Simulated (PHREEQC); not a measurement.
Part of a PHREEQC output (ion-association model, wateq4f.dat) (species under 1e-09 mol/kgw left out):

```
Initial solution 1.

-----------------------------Solution composition------------------------------

	Elements           Molality       Moles

	Ca                7.300e-04   7.300e-04
	Cl                1.580e-03   1.580e-03
	N(5)              1.680e-01   1.680e-01
	Na                1.200e-04   1.200e-04
	Pb                8.400e-02   8.400e-02
	S(6)              2.100e-03   2.100e-03

----------------------------Description of solution----------------------------

                                       pH  =   2.482      Charge balance
                                       pe  =   4.000
                        Activity of water  =   0.996
                 Ionic strength (mol/kgw)  =   1.923e-01
                       Mass of water (kg)  =   1.000e+00
                 Total alkalinity (eq/kg)  =  -4.200e-03
                       Temperature (°C)  =  25.00
                  Electrical balance (eq)  =  -3.903e-12
 Percent error, 100*(Cat-|An|)/(Cat+|An|)  =  -0.00
                               Iterations  =  10
                                  Total H  = 1.110166e+02
                                  Total O  = 5.601862e+01

----------------------------Distribution of species----------------------------

                                               Log       Log       Log    mole V
   Species          Molality    Activity  Molality  Activity     Gamma  cm³/mol

   H+              4.127e-03   3.298e-03    -2.384    -2.482    -0.097      0.00
   H2O             5.551e+01   9.961e-01     1.744    -0.002     0.000     18.07
Ca            7.300e-04
   Ca+2            7.223e-04   2.346e-04    -3.141    -3.630    -0.488     (0)
   CaSO4           7.483e-06   7.822e-06    -5.126    -5.107     0.019     (0)
   CaHSO4+         2.020e-07   1.511e-07    -6.695    -6.821    -0.126     (0)
Cl            1.580e-03
   Cl-             9.793e-04   7.000e-04    -3.009    -3.155    -0.146     (0)
   PbCl+           5.997e-04   4.486e-04    -3.222    -3.348    -0.126     (0)
   PbCl2           4.762e-07   4.977e-07    -6.322    -6.303     0.019     (0)
N(5)          1.680e-01
   NO3-            1.375e-01   9.594e-02    -0.862    -1.018    -0.156     (0)
   PbNO3+          3.054e-02   2.285e-02    -1.515    -1.641    -0.126     (0)
Na            1.200e-04
   Na+             1.199e-04   8.940e-05    -3.921    -4.049    -0.127     (0)
   NaSO4-          1.000e-07   7.487e-08    -7.000    -7.126    -0.126     (0)
Pb            8.400e-02
   Pb+2            5.141e-02   1.610e-02    -1.289    -1.793    -0.504     (0)
   PbNO3+          3.054e-02   2.285e-02    -1.515    -1.641    -0.126     (0)
   PbSO4           1.447e-03   1.513e-03    -2.839    -2.820     0.019     (0)
   PbCl+           5.997e-04   4.486e-04    -3.222    -3.348    -0.126     (0)
   Pb(SO4)2-2      4.236e-06   1.327e-06    -5.373    -5.877    -0.504     (0)
   PbCl2           4.762e-07   4.977e-07    -6.322    -6.303     0.019     (0)
   Pb2OH+3         4.658e-07   3.417e-08    -6.332    -7.466    -1.135     (0)
   PbOH+           1.267e-07   9.481e-08    -6.897    -7.023    -0.126     (0)
S(6)          2.100e-03
   PbSO4           1.447e-03   1.513e-03    -2.839    -2.820     0.019     (0)
   SO4-2           5.633e-04   1.671e-04    -3.249    -3.777    -0.528     (0)
   HSO4-           7.323e-05   5.358e-05    -4.135    -4.271    -0.136     (0)
   CaSO4           7.483e-06   7.822e-06    -5.126    -5.107     0.019     (0)
   Pb(SO4)2-2      4.236e-06   1.327e-06    -5.373    -5.877    -0.504     (0)
   CaHSO4+         2.020e-07   1.511e-07    -6.695    -6.821    -0.126     (0)
   NaSO4-          1.000e-07   7.487e-08    -7.000    -7.126    -0.126     (0)

------------------------------Saturation indices-------------------------------

  Phase               SI** log IAP   log K(298 K,   1 atm)

  Anglesite         2.22     -5.57   -7.79  PbSO4
  Cotunnite        -3.33     -8.10   -4.77  PbCl2
  Gypsum           -2.83     -7.41   -4.58  CaSO4:2H2O
  H2(g)           -12.96    -16.11   -3.15  H2
  H2O(g)           -1.51     -0.00    1.51  H2O
  Halite           -8.79     -7.20    1.58  NaCl
  Larnakite        -2.12     -2.40   -0.28  PbO:PbSO4
  Litharge         -9.55      3.17   12.72  PbO
  Massicot         -9.74      3.17   12.91  PbO
  Minium          -51.22     22.47   73.69  Pb3O4
  Mirabilite      -10.78    -11.89   -1.11  Na2SO4:10H2O
  O2(g)           -57.26    -60.16   -2.89  O2
  Pb(OH)2          -4.98      3.17    8.15  Pb(OH)2
  Pb2O(OH)2       -19.86      6.34   26.20  PbO:Pb(OH)2
  Pb2O3           -41.74     19.30   61.04  Pb2O3
  Pb3O2SO4         -9.63      0.77   10.40  PbSO4:2PbO
  Pb4(OH)6SO4     -17.17      3.93   21.10  Pb4(OH)6SO4
  Pb4O3SO4        -18.16      3.94   22.10  PbSO4:3PbO
  PbMetal         -14.06     -9.79    4.27  Pb
  PbO:0.3H2O       -9.81      3.17   12.98  PbO:0.33H2O
  Plattnerite     -33.17     16.13   49.30  PbO2
  Portlandite     -21.47      1.33   22.80  Ca(OH)2
  Thenardite      -11.70    -11.87   -0.18  Na2SO4

**For a gas, SI = log10(fugacity). Fugacity = pressure * phi / 1 atm.
  For ideal gases, phi = 1.
```

Problem. What share of the Pb does its main species hold, and what mean charge does dissolved Pb carry?

Solution. Pb+2 holds 61 % of the Pb; over all its species the charge per Pb is 1.59.

No solid was allowed to form. Examples of supersaturated solids here: Anglesite. Others may be too. Species that the database lacks are ignored. Rows of some solids may be left out of the saturation table. The pe isn't typed and stays at its default of 4, so the indices of metals, sulfur and redox gases mean little.
